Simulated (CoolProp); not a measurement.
A single-stage vapour-compression cycle with 1-butene: evaporating at 308.15 K (dew point), condensing at 338.15 K (bubble point), superheat 5 K, subcooling 8 K, compressor efficiency 0.85, no pressure losses. Each further row changes one setting.

Values from CoolProp's reference Helmholtz-energy equation of state, Lemmon 2005. It is a short technical equation, of lower accuracy than the large ones.

```
case                              cooling COP  pressure ratio  discharge temperature (K)  refrigerating effect (kJ/kg)  volumetric capacity (kJ/m³)
--------------------------------  -----------  --------------  -------------------------  ----------------------------  ---------------------------
as stated                                8.03            2.15                      344.0                           304                         2900
evaporating temperature 313.15 K         9.98            1.87                      343.7                           310                         3380
condensing temperature 333.15 K          9.87            1.91                      339.0                           317                         3020
subcooling 13 K                          8.35            2.15                      344.0                           317                         3020
superheat 15 K                           8.10            2.15                      353.7                           322                         2930
compressor efficiency 0.75               7.08            2.15                      346.5                           304                         2900
```
